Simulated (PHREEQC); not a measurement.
Dissolve 2.7 mmol/kgw HI, 0.27 mmol/kgw NH3, 0.17 mmol/kgw KHSO4 and 5 mmol/kgw (NH4)2CO3 at 25 °C. Closed to the air; pH follows from the charge balance.

All values are PHREEQC results (ion-association model, wateq4f.dat), not measurements.

| quantity | before | after |
|---|---|---|
| pH | 8.73 | 9.03 |
| ionic strength (mol/kgw) | 0.00850 | 0.00881 |
| HCO3- (mol/kgw) | 0.00482 | 0.00468 |
| NH3 (mol/kgw) | 0.00225 | 0.00452 |
| SO4-2 (mol/kgw) | 0.000159 | 0.000159 |

Which change was made?
A. HI from 0.0027 to 0.0135 mol/kgw
B. diluted 100-fold with water
C. NH3 from 0.00027 to 0.00054 mol/kgw
D. HI left out
E. NH3 from 0.00027 to 0.0027 mol/kgw

E, NH3 from 0.00027 to 0.0027 mol/kgw

No solid was allowed to form.
